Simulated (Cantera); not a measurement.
Feed: 1 mol CCl4, 0.23 mol CH4, held at 552 °C and 0.0990 bar.

Equilibrium computed with Cantera from the NASA thermochemical tables; the gas is ideal and each condensed phase is pure. Candidate condensed phases: C, C6H6, C7H8, C8H18; 91 gas species. Gases not in the tables: chlorinated aromatics. The numbers say what is thermodynamically allowed, not how fast it happens.

Base state: Cl2 0.622, HCl 0.375, CCl4 0.00262, Cl 4.12e-5 (mole fractions); condensed: C(graphite).

### Question
What changes in the equilibrium state with this change: temperature from 552 °C to 1725 °C?

### Answer
```
species            before    after
----------------  -------  -------
Cl                4.12e-5    0.668
HCl                 0.375    0.249
Cl2                 0.622   0.0825
CCl4              0.00262  2.56e-8
C2Cl2               <1e-9  5.34e-5
C(graphite), mol     1.22     1.23
```

### Question
What changes in the equilibrium state with this change: CH4 from 0.23 to 0.67 mol?

### Answer
| species | before | after |
|---|---|---|
| HCl | 0.375 | 0.803 |
| Cl2 | 0.622 | 0.197 |
| CCl4 | 0.00262 | 0.000263 |
| Cl | 4.12e-5 | 2.32e-5 |
| C(graphite), mol | 1.22 | 1.67 |

### Question
What changes in the equilibrium state with this change: temperature from 552 °C to 1027 °C?

### Answer
```csv
species,before,after
Cl2,0.622,0.601
HCl,0.375,0.368
Cl,4.12e-5,0.0306
CCl4,0.00262,2.11e-5
"C(graphite), mol",1.22,1.23
```
